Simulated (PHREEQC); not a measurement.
PHREEQC input (ion-association model, phreeqc.dat):

```
SOLUTION 1
  temp 25
  units mol/kgw
  pH 7 charge
  Cl 0.17
  K 0.17
END
```

Output (species under 1e-08 mol/kgw left out):

```
Initial solution 1.

-----------------------------Solution composition------------------------------

	Elements           Molality       Moles

	Cl                1.700e-01   1.700e-01
	K                 1.700e-01   1.700e-01

----------------------------Description of solution----------------------------

                                       pH  =   6.975      Charge balance
                                       pe  =   4.000
    Specific Conductance (µS/cm,  25°C)  = 20377
                        Density (g/cm³)  =   1.00495
                               Volume (L)  =   1.00768
                        Activity of water  =   0.994
                 Ionic strength (mol/kgw)  =   1.700e-01
                       Mass of water (kg)  =   1.000e+00
                 Total alkalinity (eq/kg)  =  -7.177e-18
                       Temperature (°C)  =  25.00
                  Electrical balance (eq)  =   3.225e-13
 Percent error, 100*(Cat-|An|)/(Cat+|An|)  =   0.00
                               Iterations  =   4
                                  Total H  = 1.110124e+02
                                  Total O  = 5.550622e+01

----------------------------Distribution of species----------------------------

                                               Log       Log       Log    mole V
   Species          Molality    Activity  Molality  Activity     Gamma  cm³/mol

   H+              1.319e-07   1.060e-07    -6.880    -6.975    -0.095      0.00
   OH-             1.319e-07   9.493e-08    -6.880    -7.023    -0.143     -3.56
   H2O             5.551e+01   9.942e-01     1.744    -0.003     0.000     18.07
Cl            1.700e-01
   Cl-             1.700e-01   1.237e-01    -0.770    -0.908    -0.138     18.43
K             1.700e-01
   K+              1.700e-01   1.231e-01    -0.770    -0.910    -0.140      9.32

------------------------------Saturation indices-------------------------------

  Phase               SI** log IAP   log K(298 K,   1 atm)

  H2(g)           -22.00    -25.10   -3.10  H2
  H2O(g)           -1.51     -0.00    1.50  H2O
  O2(g)           -39.29    -42.19   -2.89  O2
  Sylvite          -2.72     -1.82    0.90  KCl

**For a gas, SI = log10(fugacity). Fugacity = pressure * phi / 1 atm.
  For ideal gases, phi = 1.
```

This is a speciation only: nothing precipitates in the calculation. Rows of some solids may be left out of the saturation table. The pe isn't typed and stays at its default of 4, so the indices of metals, sulfur and redox gases mean little.
